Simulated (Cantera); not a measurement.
A Cantera script and what it prints.

```python
import numpy as np
import cantera as ct

gas_names = """
    H Hg OH
""".split()
cond_names = """
    HgO(s)
""".split()


# ... load() reads the species with a 1 bar reference pressure and builds the phases ...
species = {s.name: s for s in load("nasa_gas.yaml", gas_names) + load("nasa_condensed.yaml", cond_names)}
# Each term lists the table entries of one substance; the one whose range holds T is used.
reactions = {
    'H(g) + HgO = Hg(g) + OH(g)':
        [(-1, ['H']), (-1, ['HgO(s)']), (1, ['Hg']), (1, ['OH'])],
}


def pick(names, T):
    return next(species[n] for n in names if species[n].thermo.min_temp <= T <= species[n].thermo.max_temp)


results = []
for label, terms in reactions.items():
    print(label)
    print("     T/K   dH/kJ  dS/(J/K)   dG/kJ   log10 K")
    for T in [800, 825, 850, 875, 900, 925, 950]:
        used = [(nu, pick(names, T)) for nu, names in terms]
        dH = sum(nu * s.thermo.h(T) for nu, s in used) / 1e6
        dS = sum(nu * s.thermo.s(T) for nu, s in used) / 1e3
        dG = dH - T * dS / 1e3
        logK = -dG * 1e6 / (ct.gas_constant * T * np.log(10))
        results.append((label, T, dH, dS, dG, logK, [s.name for _, s in used]))
        print(f"{T:8g} {dH:8.1f} {dS:8.1f} {dG:8.1f} {logK:8.2f}")
```

It prints:

```
H(g) + HgO = Hg(g) + OH(g)
     T/K   dH/kJ  dS/(J/K)   dG/kJ   log10 K
     800    -37.8    152.5   -159.8    10.44
     825    -38.5    151.7   -163.6    10.36
     850    -39.2    150.8   -167.4    10.29
     875    -39.9    150.0   -171.2    10.22
     900    -40.6    149.2   -174.9    10.15
     925    -41.3    148.4   -178.6    10.09
     950    -42.1    147.7   -182.3    10.03
```

Standard-state values (1 bar) from the NASA 1993 polynomials, evaluated with Cantera. Condensed species are held in their standard states even where they would react or evaporate.
